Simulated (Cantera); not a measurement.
A Cantera script and what it prints.

```python
import numpy as np
import cantera as ct

gas_names = """
    C CN CO CO2 C2 CCN CNC C2N2 C2O C3 C3O2 C4 C4N2 C5 N NCO NO NO2 NO3 N2 N2O O O2 O3 Si SiC SiC2 SiN
    SiO SiO2 Si2 Si2C Si2N Si3
""".split()
cond_names = """
    C(gr) Si(cr) Si(L) SiC(b) SiO2(Lqz) SiO2(hqz) SiO2(L) Si2N2O(s) Si3N4(a)
""".split()


# ... load() reads the species with a 1 bar reference pressure and builds the phases ...
atoms = {
    'SiC': {'Si': 1, 'C': 1},
    'CO2': {'C': 1, 'O': 2},
    'N2': {'N': 2},
}
top_T = {'C(gr)': 4500, 'SiC(b)': 3050, 'Si2N2O(s)': 2100, 'Si3N4(a)': 2400}  # K; cautious upper limits of use, not melting points


# ... equilibrate(T, P, feed) seeds the gas with the atoms and calls Mixture.equilibrate('TP', solver="vcs", rtol=1e-11, max_steps=5000) ...
results = []
feed = {'SiC': 1, 'CO2': 0.16, 'N2': 37}  # mol
P = 10000  # Pa
for T in [1300, 1400, 1500, 1600, 1700, 1800, 1900, 2000, 2100, 2200]:
    mix = equilibrate(T, P, feed)
    results.append((T, P, feed, dict(zip(mix.species_names, mix.species_moles))))
    x = sorted(zip(gas.X, gas.species_names), reverse=True)
    print(f"T = {T:g} K  P = {P:g} Pa  gas = {mix.phase_moles(0):.4g} mol")
    print("   x: " + "  ".join(f"{s} {v:.3e}" for v, s in x if v > 1e-05))
    print("   condensed (mol): " + ("  ".join(f"{mix.phase(i).name} {mix.phase_moles(i):.4g}"
          for i in range(1, mix.n_phases) if mix.phase_moles(i) > 1e-12) or "none"))
```

It prints:

```
T = 1300 K  P = 10000 Pa  gas = 36.44 mol
   x: N2 1.000e+00
   condensed (mol): C(gr) 1.16  Si2N2O(s) 0.3197  Si3N4(a) 0.1202
T = 1400 K  P = 10000 Pa  gas = 36.44 mol
   x: N2 9.999e-01  CO 6.338e-05
   condensed (mol): C(gr) 1.158  Si2N2O(s) 0.3177  Si3N4(a) 0.1215
T = 1500 K  P = 10000 Pa  gas = 36.45 mol
   x: N2 9.996e-01  CO 4.127e-04
   condensed (mol): C(gr) 1.145  Si2N2O(s) 0.3049  Si3N4(a) 0.13
T = 1600 K  P = 10000 Pa  gas = 37.21 mol
   x: N2 9.928e-01  CO 7.158e-03  SiO 2.295e-05
   condensed (mol): SiC(b) 0.8936  Si2N2O(s) 0.05276
T = 1700 K  P = 10000 Pa  gas = 37.22 mol
   x: N2 9.927e-01  CO 7.087e-03  SiO 2.311e-04
   condensed (mol): SiC(b) 0.8962  Si2N2O(s) 0.04759
T = 1800 K  P = 10000 Pa  gas = 37.3 mol
   x: N2 9.917e-01  CO 6.569e-03  SiO 1.747e-03
   condensed (mol): SiC(b) 0.915  Si2N2O(s) 0.009801
T = 1900 K  P = 10000 Pa  gas = 37.32 mol
   x: N2 9.914e-01  CO 6.450e-03  SiO 2.125e-03  Si 3.148e-05
   condensed (mol): SiC(b) 0.9193
T = 2000 K  P = 10000 Pa  gas = 37.33 mol
   x: N2 9.913e-01  CO 6.512e-03  SiO 2.061e-03  Si 1.392e-04  SiN 1.141e-05
   condensed (mol): SiC(b) 0.9168
T = 2100 K  P = 10000 Pa  gas = 37.34 mol
   x: N2 9.909e-01  CO 6.723e-03  SiO 1.846e-03  Si 5.059e-04  SiN 3.304e-05  Si2C 2.070e-05  Si2N 1.504e-05
   condensed (mol): SiC(b) 0.908
T = 2200 K  P = 10000 Pa  gas = 37.38 mol
   x: N2 9.898e-01  CO 7.242e-03  Si 1.418e-03  SiO 1.319e-03  Si2C 8.321e-05  SiN 7.534e-05  Si2N 3.201e-05  SiC2 1.061e-05
   condensed (mol): SiC(b) 0.8851
```

Method: chemical equilibrium by Gibbs-energy minimisation in Cantera with the NASA 1993 tables (ideal gas, pure condensed phases). N2 is the only nitrogen source here; it is nearly inert below about 1500 K, so the nitride shown seldom forms there in practice. Mutual solubility and eutectic melting of coexisting phases are not modelled. The tables' values for SiN are old estimates; treat these amounts as uncertain.
